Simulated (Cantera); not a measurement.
**Thermodynamics of silicates and aluminates, feed Al2O3 + MgO + H2**

Charge: 1 mol Al2O3, 1.9 mol MgO, 15 mol H2, equilibrated at 1848.15 K.

These are equilibrium values from Cantera (NASA tables, ideal gas, pure condensed phases), not measurements of a reactor. Candidate condensed phases: Al, Al2O3, H2O, Mg, MgAl2O4, MgO, Mg(OH)2; 25 gas species. Mutual solubility and eutectic melting of coexisting phases are not modelled. The tables' values for MgH are old estimates; treat these amounts as uncertain. Condensed phases not in the tables: alloys, solid solutions and most ternary compounds. The numbers say what is thermodynamically allowed, not how fast it happens.

From 0.000100 bar to 0.000360 bar the condensed part is MgAl2O4(s). From 0.00130 bar to 10.0 bar the condensed part is MgAl2O4(s) + MgO(s).

```json
[
 {"P (Pa)": "10", "x H2": "0.841", "x Mg": "0.0552", "x H2O": "0.0549", "x H": "0.0487", "x OH": "0.000234", "n MgAl2O4(s)": "1.000", "n MgO(s)": "0"},
 {"P (Pa)": "36", "x H2": "0.862", "x Mg": "0.0558", "x H2O": "0.0557", "x H": "0.0260", "x OH": "0.000123", "n MgAl2O4(s)": "1.000", "n MgO(s)": "0"},
 {"P (Pa)": "130", "x H2": "0.922", "x Mg": "0.0320", "x H2O": "0.0320", "x H": "0.0141", "x OH": "3.61e-5", "n MgAl2O4(s)": "1.000", "n MgO(s)": "0.400"},
 {"P (Pa)": "460", "x H2": "0.958", "x Mg": "0.0173", "x H2O": "0.0173", "x H": "0.00766", "x OH": "1.02e-5", "n MgAl2O4(s)": "1.000", "n MgO(s)": "0.634"},
 {"P (Pa)": "1700", "x H2": "0.978", "x Mg": "0.00910", "x H2O": "0.00911", "x H": "0.00403", "x OH": "2.76e-6", "n MgAl2O4(s)": "1.000", "n MgO(s)": "0.762"},
 {"P (Pa)": "6000", "x H2": "0.988", "x Mg": "0.00487", "x H2O": "0.00488", "x H": "0.00215", "x OH": "7.83e-7", "n MgAl2O4(s)": "1.000", "n MgO(s)": "0.826"},
 {"P (Pa)": "22000", "x H2": "0.994", "x Mg": "0.00254", "x H2O": "0.00256", "x H": "0.00113", "x OH": "2.14e-7", "n MgAl2O4(s)": "1.00", "n MgO(s)": "0.861"},
 {"P (Pa)": "77000", "x H2": "0.997", "x Mg": "0.00136", "x H2O": "0.00137", "x H": "0.000604", "x OH": "6.13e-8", "n MgAl2O4(s)": "1.00", "n MgO(s)": "0.879"},
 {"P (Pa)": "280000", "x H2": "0.998", "x Mg": "0.000709", "x H2O": "0.000725", "x H": "0.000317", "x OH": "1.69e-8", "n MgAl2O4(s)": "1.00", "n MgO(s)": "0.889"},
 {"P (Pa)": "1000000", "x H2": "0.999", "x Mg": "0.000371", "x H2O": "0.000388", "x H": "0.000168", "x OH": "4.79e-9", "n MgAl2O4(s)": "1.00", "n MgO(s)": "0.894"}
]
```
x: gas mole fraction; n: condensed amount in mol.
